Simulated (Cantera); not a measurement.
**Thermodynamics of thermal oxidation and active oxidation of silicon, feed Si + H2O + N2**

Input: 1 mol Si, a varied amount of H2O, 5.4 mol N2, held at 0.0105 Torr.

Method: chemical equilibrium by Gibbs-energy minimisation in Cantera with the NASA 1993 tables (ideal gas, pure condensed phases). Candidate condensed phases: H2O, Si, SiO2, Si2N2O, Si3N4; 35 gas species. N2 is the only nitrogen source here; it is nearly inert below about 1500 K, so the nitride shown seldom forms there in practice. Mutual solubility and eutectic melting of coexisting phases are not modelled. The tables hold silica as quartz up to 1696 K and as liquid above; real silica turns to tridymite and cristobalite and melts near 1996 K. The numbers say what is thermodynamically allowed, not how fast it happens.

Question: Map the stable condensed phases over T = 902, 927, 952, 977, 1002, 1027, 1052, 1077, 1102, 1127 °C and n(H2O) in mol = 0.25, 0.63, 1, 1.4, 1.8, 2.2, 2.6, 2.9, 3.3, 3.7, 4.1.

Answer: 
```
T in °C \ n(H2O) in mol
         0.25 0.63    1  1.4  1.8  2.2  2.6  2.9  3.3  3.7  4.1
   1127     A    B    C    D    D    D    D    D    D    D    D
   1102     A    B    C    D    D    D    D    D    D    D    D
   1077     A    B    E    D    D    D    D    D    D    D    D
   1052     A    E    E    E    D    D    D    D    D    D    D
   1027     A    E    E    E    E    D    D    D    D    D    D
   1002     A    E    E    E    E    D    D    D    D    D    D
    977     A    E    E    E    E    D    D    D    D    D    D
    952     A    E    E    E    E    D    D    D    D    D    D
    927     A    E    E    E    E    D    D    D    D    D    D
    902     A    E    E    E    E    D    D    D    D    D    D
```
A: Si2N2O + Si3N4; B: Si2N2O; C: gas only; D: SiO2; E: SiO2 + Si2N2O.
